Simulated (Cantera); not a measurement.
## Dilute partial oxidation

A perfectly stirred reactor is fed with C₂H₄ : O₂ : N₂ = 0.03 : 0.0022 : 2.1 (molar parts), equivalence ratio 41, at 5.00 bar; it is held at 1348 K, and followed from long to short residence time.

Computed with Cantera and GRI-Mech 3.0 (53 species, 325 reactions). GRI-Mech 3.0 was tuned for natural gas; its chemistry of ethylene as a main component is partial and can be far from experiment. GRI-Mech 3.0 stops at C3 and has no aromatics, soot or wall deposition, so with more carbon than oxygen in the feed, carbon stays in small species such as C2H2 where larger ones or solid carbon would form.

```tsv
τ (s)	x C₂H₄	x O₂	x HO₂	x O	x CH₂O	x C₂H₂	x CH₃
27	0.000964	3.33e-6	6.22e-10	2.45e-12	8.35e-8	0.0111	5.39e-7
6.2	0.00113	8.68e-6	2.46e-9	1.04e-11	2.28e-7	0.0112	6.34e-7
1.4	0.00142	1.99e-5	8.98e-9	4.52e-11	5.57e-7	0.0111	9.28e-7
0.33	0.00196	4.20e-5	2.82e-8	1.86e-10	1.31e-6	0.0106	1.55e-6
0.078	0.00308	8.36e-5	7.78e-8	7.58e-10	3.09e-6	0.00956	2.81e-6
0.018	0.00520	0.000156	1.92e-7	3.13e-9	7.46e-6	0.00757	5.31e-6
0.0042	0.00818	0.000275	4.26e-7	1.24e-8	1.71e-5	0.00481	9.96e-6
0.00097	0.0109	0.000472	8.81e-7	4.39e-8	3.23e-5	0.00236	1.76e-5
```
x: mole fraction; the columns are a selection and need not sum to one.
